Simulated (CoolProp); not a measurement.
The fluid at 298.15 K and 0.696 MPa (stagnation) flows isentropically through a choked orifice. The same conditions are run with several fluids, on thermodynamics alone (safety and materials aside).

Computed with CoolProp (reference Helmholtz-energy equation of state of each fluid (R1123: Akasaka 2020; R507A: Lemmon 2003; R125: Lemmon 2005; dry air: Lemmon 2000; sulfur hexafluoride: Guder 2009)). Blends and air are pseudo-pure fits.

| fluid | throat to inlet pressure ratio | mass flux (kg/(m² s)) | throat temperature (K) |
|---|---|---|---|
| R1123 | 0.582 | 2630 | 277.1 |
| R507A | 0.593 | 2900 | 280.5 |
| R125 | 0.595 | 3160 | 282.3 |
| dry air | 0.527 | 1630 | 248.1 |
| sulfur hexafluoride | 0.593 | 3440 | 283.3 |
